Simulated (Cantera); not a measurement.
# Premixed flame

A freely propagating, adiabatic, planar premixed flame of C₂H₄ : O₂ : N₂ = 1 : 2.5 : 11.8 (molar parts), equivalence ratio 1.2, unburnt at 450 K and 0.118 atm; multicomponent+Soret transport, grid criteria slope 0.08 and curve 0.16, no radiation.

Cantera simulation using GRI-Mech 3.0 (53 species, 325 reactions); the numbers are that mechanism's predictions, not measurements. GRI-Mech 3.0 was tuned for natural gas; its chemistry of ethylene as a main component is partial and can be far from experiment. Burning velocities carry a grid error of a few per cent, more on coarse grids.

```
z (mm)  T (K)  u (m/s)   x C₂H₄     x O₂    x C₂H    x CH₂O    x CO₂     x NO
------  -----  -------  -------  -------  -------  --------  -------  -------
-6.35     450     1.52   0.0653    0.163    <1e-8     <1e-8    <1e-8    <1e-8
-4.24     450     1.52   0.0653    0.163    <1e-8   2.01e-7  9.27e-8    <1e-8
-3.18     451     1.53   0.0653    0.163    <1e-8   2.10e-6  1.10e-6    <1e-8
-2.12     464     1.57   0.0650    0.162    <1e-8   4.08e-5  2.96e-5    <1e-8
-1.06     746     2.57   0.0552    0.141    <1e-8   0.00104  0.00185  4.18e-7
-0.530   1160     4.09   0.0340    0.104  7.86e-8   0.00138  0.00684  1.69e-6
0        1547     5.56   0.0107   0.0630  2.81e-6  0.000611   0.0149  4.88e-6
0.530    1769     6.41  0.00132   0.0355  5.77e-6  0.000175   0.0245  1.06e-5
1.06     1840     6.67  6.89e-5   0.0220  1.42e-6   2.77e-5   0.0342  1.63e-5
2.12     1866     6.74  7.91e-8   0.0134    <1e-8   1.43e-7   0.0484  2.17e-5
4.24     1883     6.77    <1e-8   0.0104    <1e-8     <1e-8   0.0595  2.43e-5
8.47     1899     6.82    <1e-8  0.00945    <1e-8     <1e-8   0.0629  2.65e-5
16.9     1921     6.89    <1e-8  0.00889    <1e-8     <1e-8   0.0636  3.03e-5
```
x: mole fraction of selected species; z is measured from the peak of heat release.

```json
{
  "laminar_burning_velocity": "152 cm/s",
  "thermal_thickness": "2.12 mm",
  "peak x(C₂H)": "6.11e-6",
  "peak x(CH₂O)": "0.00146",
  "grid_points": "168"
}
```
